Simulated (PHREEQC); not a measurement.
1.4 mol of Pyrite (FeS2) reacts with 1 kg of water holding 0.0038 mol/kgw H2SO4 at 25 °C by the database's rate law, with log area 0.6 (m² per mol), exponents 0.67, 0.5 (O2) and -0.11 (H+). Oxygen is held at 0.21 atm. CO2 from the air is kept out. Solids allowed: Fe(OH)3(a). Others were left out.

Equilibrium calculation in PHREEQC: ion-association model, phreeqc.dat.

Predict pH, dissolved Fe (mol/kgw), dissolved S (mol/kgw) at time (s) = 398000, 1000000, 6310000, 1.58e7.


| time (s) | pH | dissolved Fe (mol/kgw) | dissolved S (mol/kgw) |
|---|---|---|---|
| 398000 | 2.21 | 0.000407 | 0.00461 |
| 1000000 | 2.19 | 0.00102 | 0.00584 |
| 6310000 | 2.05 | 0.00627 | 0.0163 |
| 1.58e7 | 1.90 | 0.0152 | 0.0343 |

Species that the database lacks are ignored.
